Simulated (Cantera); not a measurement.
**Dilute partial oxidation**

A perfectly stirred reactor is fed with C2H6 : O2 : N2 = 0.0073 : 0.0048 : 1 (molar parts), equivalence ratio 5.3, at 16.0 bar; it is held at 1223 K, and followed from long to short residence time.

Model: GRI-Mech 3.0 (53 species, 325 reactions), integrated in Cantera. GRI-Mech 3.0 stops at C3 and has no aromatics, soot or wall deposition, so with more carbon than oxygen in the feed, carbon stays in small species such as C2H2 where larger ones or solid carbon would form. The pressure lies above the range GRI-Mech 3.0 was tuned for (to about 10 atm).

| τ (s) | x C2H6 | x O2 | x CH2 | x C2H4 | x H | x H2 | x CH4 |
|---|---|---|---|---|---|---|---|
| 6.8 | 5.50e-5 | 3.10e-5 | 5.01e-11 | 0.00136 | 5.44e-8 | 0.00844 | 0.00332 |
| 3.2 | 7.47e-5 | 4.56e-5 | 8.66e-11 | 0.00146 | 7.71e-8 | 0.00864 | 0.00308 |
| 1.5 | 0.000103 | 6.73e-5 | 1.51e-10 | 0.00157 | 1.09e-7 | 0.00874 | 0.00287 |
| 0.74 | 0.000140 | 9.68e-5 | 2.56e-10 | 0.00167 | 1.51e-7 | 0.00875 | 0.00270 |
| 0.35 | 0.000197 | 0.000143 | 4.42e-10 | 0.00180 | 2.11e-7 | 0.00867 | 0.00252 |
| 0.17 | 0.000276 | 0.000208 | 7.37e-10 | 0.00195 | 2.90e-7 | 0.00849 | 0.00233 |
| 0.081 | 0.000396 | 0.000309 | 1.20e-9 | 0.00214 | 3.95e-7 | 0.00819 | 0.00210 |
| 0.039 | 0.000567 | 0.000461 | 1.82e-9 | 0.00235 | 5.28e-7 | 0.00776 | 0.00184 |
| 0.018 | 0.000834 | 0.000710 | 2.57e-9 | 0.00260 | 6.97e-7 | 0.00714 | 0.00152 |
| 0.0088 | 0.00119 | 0.00106 | 3.17e-9 | 0.00282 | 8.74e-7 | 0.00639 | 0.00118 |
x: mole fraction; the columns are a selection and need not sum to one.
